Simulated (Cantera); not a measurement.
Input (Python, Cantera) and output of one run.

```python
import numpy as np
import cantera as ct

gas_names = """
    C CF CF2 CF3 CF4 CH CHF3 CH2 CH2F2 CH3 CH3F CH4 C2 C2F2 C2F4 C2H C2HF C2H2,acetylene C2H2,vinylidene
    C2H3,vinyl C2H4 C2H5 C2H6 C3 C3H3,propargyl C3H4,allene C3H4,propyne C3H4,cyclo- C3H5,allyl
    C3H6,propylene C3H6,cyclo- C3H7,n-propyl C3H7,i-propyl C3H8 C4 C4H2 C4H4,1,3-cyclo- C4H6,butadiene
    C4H6,2-butyne C4H6,cyclo- C4H8,1-butene C4H8,cis2-buten C4H8,tr2-butene C4H8,isobutene C4H8,cyclo-
    C4H9,n-butyl C4H9,i-butyl C4H9,s-butyl C4H9,t-butyl C4H10,isobutane C4H10,n-butane C5 C5H6,1,3cyclo-
    C5H8,cyclo- C5H10,1-pentene C5H10,cyclo- C5H11,pentyl C5H11,t-pentyl C5H12,n-pentane C5H12,i-pentane
    CH3C(CH3)2CH3 C6H2 C6H5,phenyl C6H6 C6H10,cyclo- C6H12,1-hexene C6H12,cyclo- C6H13,n-hexyl
    C7H7,benzyl C7H8 C7H14,1-heptene C7H15,n-heptyl C7H16,n-heptane C8H8,styrene C8H10,ethylbenz
    C8H16,1-octene C8H17,n-octyl C8H18,isooctane C8H18,n-octane C9H19,n-nonyl C10H8,naphthale
    C10H21,n-decyl C12H9,o-bipheny C12H10,bipheny F F2 H HF H2 H2F2 H3F3 H4F4 H5F5 H6F6 H7F7
""".split()
cond_names = """
    C(gr) C6H6(L) C7H8(L) C8H18(L),n-octa
""".split()


def load(file, names, dense=False):
    # The tables refer to 1 bar. Condensed volumes are neglected.
    table = {s.name: s for s in ct.Species.list_from_file(file)}
    out = []
    for n in names:
        d = dict(table[n].input_data)
        d["thermo"] = dict(d["thermo"], **{"reference-pressure": 1e5})
        if dense:
            d["equation-of-state"] = {"model": "constant-volume", "density": "1e6 g/cm^3"}
        out.append(ct.Species.from_dict(d))
    return out


gas = ct.Solution(thermo="ideal-gas", species=load("nasa_gas.yaml", gas_names))
cond = {s.name: ct.Solution(thermo="fixed-stoichiometry", species=[s], name=s.name)
        for s in load("nasa_condensed.yaml", cond_names, dense=True)}
atoms = {
    'C2F6': {'C': 2, 'F': 6},
    'H2': {'H': 2},
}
top_T = {'C(gr)': 4500}  # K; cautious upper limits of use, not melting points


def equilibrate(T, P, feed):
    n = {}
    for name, mol in feed.items():
        for a, k in atoms[name].items():
            n[a] = n.get(a, 0.0) + k * mol
    gas.TPX = T, P, n
    mass = sum(n.values()) * gas.mean_molecular_weight
    gas.equilibrate("TP")
    valid = [c for c in cond.values() if c.min_temp <= T <= top_T.get(c.name, c.max_temp)]
    mix = ct.Mixture([(gas, mass / gas.mean_molecular_weight)] + [(c, 0.0) for c in valid])
    mix.T, mix.P = T, P
    mix.equilibrate("TP", solver="vcs", rtol=1e-11, max_steps=5000)
    return mix


results = []
feed = {'C2F6': 1, 'H2': 0.059}  # mol
T = 675  # K
P = 31  # Pa
mix = equilibrate(T, P, feed)
results.append((T, P, feed, dict(zip(mix.species_names, mix.species_moles))))
x = sorted(zip(gas.X, gas.species_names), reverse=True)
print(f"T = {T:g} K  P = {P:g} Pa  gas = {mix.phase_moles(0):.4g} mol")
print("   x: " + "  ".join(f"{s} {v:.3e}" for v, s in x if v > 0.001))
print("   condensed (mol): " + ("  ".join(f"{mix.phase(i).name} {mix.phase_moles(i):.4g}"
      for i in range(1, mix.n_phases) if mix.phase_moles(i) > 1e-12) or "none"))
```

Output:

```
T = 675 K  P = 31 Pa  gas = 1.588 mol
   x: CF4 9.257e-01  HF 7.428e-02
   condensed (mol): C(gr) 0.5295
```

Equilibrium computed with Cantera from the NASA thermochemical tables; the gas is ideal and each condensed phase is pure. The feed counts by its element totals alone. Condensed phases not in the tables: fluorocarbon polymer. Gases not in the tables: C2F6 and larger saturated fluorocarbons.
